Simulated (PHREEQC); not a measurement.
Predominance of Pb at 40 °C: total Pb 0.0002 mol/kgw, S(6) 0.00033, in an inert sodium salt; pH is set by adding NaOH or an inert acid, and the ionic strength runs from 0.012 to 0.44 mol/kgw over the map. No CO2 enters from the air. The second axis is log10 of total F in mol/kgw; Pb is present as Pb, under 0.21 atm of O2. The run lets PbF2, Litharge, Anglesite, Larnakite precipitate or redissolve, and no other solid.  Each point names the form that holds most of the Pb.

The numbers come from PHREEQC with the ion-association model, wateq4f.dat.

```
log total F | pH from 1 to 9 in steps of 0.67
    -1 | 1  1  1  1  3  3  3  3  3  2  2  2  2
 -1.33 | 1  1  1  1  1  1  1  1  1  2  2  2  2
 -1.67 | 1  1  1  1  1  1  1  1  2  2  2  2  2
    -2 | 1  1  1  1  1  1  1  1  2  2  2  2  2
 -2.33 | 1  1  1  1  1  1  1  1  2  2  2  2  2
 -2.67 | 1  1  1  1  1  1  1  1  2  2  2  2  2
    -3 | 1  1  1  1  1  1  1  1  2  2  2  2  2
 -3.33 | 1  1  1  1  1  1  1  1  2  2  2  2  2
 -3.67 | 1  1  1  1  1  1  1  1  2  2  2  2  2
    -4 | 1  1  1  1  1  1  1  1  2  2  2  2  2
 -4.33 | 1  1  1  1  1  1  1  1  2  2  2  2  2
 -4.67 | 1  1  1  1  1  1  1  1  2  2  2  2  2
    -5 | 1  1  1  1  1  1  1  1  2  2  2  2  2
```

Key: 1 = Pb+2, 2 = Larnakite (solid), 3 = PbF2 (solid).

Phases and species missing from the database can't appear, and slow reactions may keep a real system off this map. At this temperature some constants are extrapolated from 25 °C, and those without enthalpy data are left unchanged.
